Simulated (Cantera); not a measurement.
Ignition delay

Mixture: 5.99 % C₂H₄, 19.8 % O₂, 74.3 % N₂, equivalence ratio 0.91, at 0.572 atm, adiabatic and at constant volume. Ignition delay is the time to a rise of 400 K.

Detailed kinetics in Cantera: GRI-Mech 3.0 (53 species, 325 reactions). GRI-Mech 3.0 was tuned for natural gas; its chemistry of ethylene as a main component is partial and can be far from experiment. Where the delays flatten at high temperature, the 400 K rule measures the pace of heat release, not the induction time.

```json
[
 {"T0 (K)": "1300", "delay (ms)": "0.151"},
 {"T0 (K)": "1375", "delay (ms)": "0.0936"},
 {"T0 (K)": "1450", "delay (ms)": "0.0643"},
 {"T0 (K)": "1525", "delay (ms)": "0.0469"},
 {"T0 (K)": "1600", "delay (ms)": "0.0357"},
 {"T0 (K)": "1675", "delay (ms)": "0.0280"},
 {"T0 (K)": "1750", "delay (ms)": "0.0225"}
]
```

- apparent activation energy between 1600 and 1750 K: 72 kJ/mol
